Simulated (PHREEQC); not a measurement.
Part of a PHREEQC output (ion-association model, wateq4f.dat) (species under 1e-09 mol/kgw left out):

```
Initial solution 1.

-----------------------------Solution composition------------------------------

	Elements           Molality       Moles

	C(4)              1.400e-01   1.400e-01
	K                 2.800e-01   2.800e-01
	N(-3)             9.500e-04   9.500e-04

----------------------------Description of solution----------------------------

                                       pH  =  11.031      Charge balance
                                       pe  =   4.000
                        Activity of water  =   0.993
                 Ionic strength (mol/kgw)  =   4.135e-01
                       Mass of water (kg)  =   1.000e+00
                 Total alkalinity (eq/kg)  =   2.810e-01
                       Total CO2 (mol/kg)  =   1.400e-01
                       Temperature (°C)  =  45.00
                  Electrical balance (eq)  =  -8.723e-14
 Percent error, 100*(Cat-|An|)/(Cat+|An|)  =  -0.00
                               Iterations  =   9
                                  Total H  = 1.110284e+02
                                  Total O  = 5.593277e+01

----------------------------Distribution of species----------------------------

                                               Log       Log       Log    mole V
   Species          Molality    Activity  Molality  Activity     Gamma  cm³/mol

   OH-             6.554e-03   4.185e-03    -2.183    -2.378    -0.195     (0)
   H2O             5.551e+01   9.927e-01     1.744    -0.003     0.000     18.19
C(4)          1.400e-01
   CO3-2           1.335e-01   3.110e-02    -0.875    -1.507    -0.633     (0)
   HCO3-           6.549e-03   4.550e-03    -2.184    -2.342    -0.158     (0)
   CO2             7.562e-08   8.317e-08    -7.121    -7.080     0.041     (0)
K             2.800e-01
   K+              2.800e-01   1.814e-01    -0.553    -0.741    -0.189     (0)
N(-3)         9.500e-04
   NH3             9.443e-04   9.443e-04    -3.025    -3.025     0.000     (0)
   NH4+            5.712e-06   4.124e-06    -5.243    -5.385    -0.141     (0)

------------------------------Saturation indices-------------------------------

  Phase               SI** log IAP   log K(318 K,   1 atm)

  CO2(g)           -5.41     -7.08   -1.67  CO2
  H2(g)           -30.06    -33.29   -3.23  H2
  H2O(g)           -1.03     -0.00    1.03  H2O
  NH3(g)           -4.42     -3.02    1.39  NH3
  O2(g)           -16.74    -19.75   -3.01  O2

**For a gas, SI = log10(fugacity). Fugacity = pressure * phi / 1 atm.
  For ideal gases, phi = 1.
```

**Question.** What share of the C does its main species hold, and what mean charge does dissolved C carry?

**Answer.** CO3-2 holds 95 % of the C; over all its species the charge per C is -1.95.

No solid was allowed to form. Constants without temperature data keep their 25 °C values here. Rows of some solids may be left out of the saturation table. The pe isn't typed and stays at its default of 4, so the indices of metals, sulfur and redox gases mean little. Solids whose constants lack an enthalpy keep their 25 °C log K in the table.
